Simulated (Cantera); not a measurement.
What does this Cantera script print?

```python
import numpy as np
import cantera as ct

gas_names = """
    C CCL CCL2 CCL3 CCL4 CH CHCL CHCL3 CH2 CH2CL2 CH3 CH3CL CH4 C2 C2CL2 C2CL4 C2CL6 C2H C2HCL
    C2H2,acetylene C2H2,vinylidene C2H3,vinyl C2H4 C2H5 C2H6 C3 C3H3,propargyl C3H4,allene C3H4,propyne
    C3H4,cyclo- C3H5,allyl C3H6,propylene C3H6,cyclo- C3H7,n-propyl C3H7,i-propyl C3H8 C4 C4H2
    C4H4,1,3-cyclo- C4H6,butadiene C4H6,2-butyne C4H6,cyclo- C4H8,1-butene C4H8,cis2-buten
    C4H8,tr2-butene C4H8,isobutene C4H8,cyclo- C4H9,n-butyl C4H9,i-butyl C4H9,s-butyl C4H9,t-butyl
    C4H10,isobutane C4H10,n-butane C5 C5H6,1,3cyclo- C5H8,cyclo- C5H10,1-pentene C5H10,cyclo-
    C5H11,pentyl C5H11,t-pentyl C5H12,n-pentane C5H12,i-pentane CH3C(CH3)2CH3 C6H2 C6H5,phenyl C6H6
    C6H10,cyclo- C6H12,1-hexene C6H12,cyclo- C6H13,n-hexyl C7H7,benzyl C7H8 C7H14,1-heptene
    C7H15,n-heptyl C7H16,n-heptane C8H8,styrene C8H10,ethylbenz C8H16,1-octene C8H17,n-octyl
    C8H18,isooctane C8H18,n-octane C9H19,n-nonyl C10H8,naphthale C10H21,n-decyl C12H9,o-bipheny
    C12H10,bipheny CL CL2 H HCL H2 Si SiC SiC2 SiC4H12 SiCL SiCL2 SiCL3 SiCL4 SiH SiHCL3 SiH2 SiH2CL2
    SiH3 SiH3CL SiH4 Si2 Si2C Si3
""".split()
cond_names = """
    C(gr) C6H6(L) C7H8(L) C8H18(L),n-octa Si(cr) Si(L) SiC(b)
""".split()


def load(file, names, dense=False):
    # The tables refer to 1 bar. Condensed volumes are neglected.
    table = {s.name: s for s in ct.Species.list_from_file(file)}
    out = []
    for n in names:
        d = dict(table[n].input_data)
        d["thermo"] = dict(d["thermo"], **{"reference-pressure": 1e5})
        if dense:
            d["equation-of-state"] = {"model": "constant-volume", "density": "1e6 g/cm^3"}
        out.append(ct.Species.from_dict(d))
    return out


gas = ct.Solution(thermo="ideal-gas", species=load("nasa_gas.yaml", gas_names))
cond = {s.name: ct.Solution(thermo="fixed-stoichiometry", species=[s], name=s.name)
        for s in load("nasa_condensed.yaml", cond_names, dense=True)}
atoms = {
    'SiH2Cl2': {'Si': 1, 'H': 2, 'CL': 2},
    'HCl': {'H': 1, 'CL': 1},
    'H2': {'H': 2},
    'C3H8': {'C': 3, 'H': 8},
}
top_T = {'C(gr)': 4500, 'SiC(b)': 3050}  # K; cautious upper limits of use, not melting points


def equilibrate(T, P, feed):
    n = {}
    for name, mol in feed.items():
        for a, k in atoms[name].items():
            n[a] = n.get(a, 0.0) + k * mol
    gas.TPX = T, P, n
    mass = sum(n.values()) * gas.mean_molecular_weight
    gas.equilibrate("TP")
    valid = [c for c in cond.values() if c.min_temp <= T <= top_T.get(c.name, c.max_temp)]
    mix = ct.Mixture([(gas, mass / gas.mean_molecular_weight)] + [(c, 0.0) for c in valid])
    mix.T, mix.P = T, P
    mix.equilibrate("TP", solver="vcs", rtol=1e-11, max_steps=5000)
    return mix


results = []
feed = {'SiH2Cl2': 1, 'HCl': 0.023, 'H2': 4.4, 'C3H8': 0.013}  # mol
T = 2323.15  # K
P = 4000  # Pa
mix = equilibrate(T, P, feed)
results.append((T, P, feed, dict(zip(mix.species_names, mix.species_moles))))
x = sorted(zip(gas.X, gas.species_names), reverse=True)
print(f"T = {T:g} K  P = {P:g} Pa  gas = {mix.phase_moles(0):.4g} mol")
print("   x: " + "  ".join(f"{s} {v:.3e}" for v, s in x if v > 1e-06))
print("   condensed (mol): " + ("  ".join(f"{mix.phase(i).name} {mix.phase_moles(i):.4g}"
      for i in range(1, mix.n_phases) if mix.phase_moles(i) > 1e-12) or "none"))
```

Result:

```
T = 2323.15 K  P = 4000 Pa  gas = 6.91 mol
   x: H2 6.889e-01  HCL 1.557e-01  SiCL2 6.039e-02  H 4.523e-02  Si 2.854e-02  SiCL 8.309e-03  CL 7.345e-03  Si2C 2.490e-03  SiH 1.670e-03  Si2 5.736e-04  SiH2 3.544e-04  SiCL3 1.970e-04  Si3 1.063e-04  SiC2 9.990e-05  C2H2,acetylene 7.821e-05  SiHCL3 1.447e-06
   condensed (mol): Si(L) 0.2482  SiC(b) 0.01931
```

Equilibrium computed with Cantera from the NASA thermochemical tables; the gas is ideal and each condensed phase is pure. Mutual solubility and eutectic melting of coexisting phases are not modelled. The tables' values for SiCl, SiCl3 are old estimates; treat these amounts as uncertain. Gases not in the tables: Si2H6 and higher silanes.
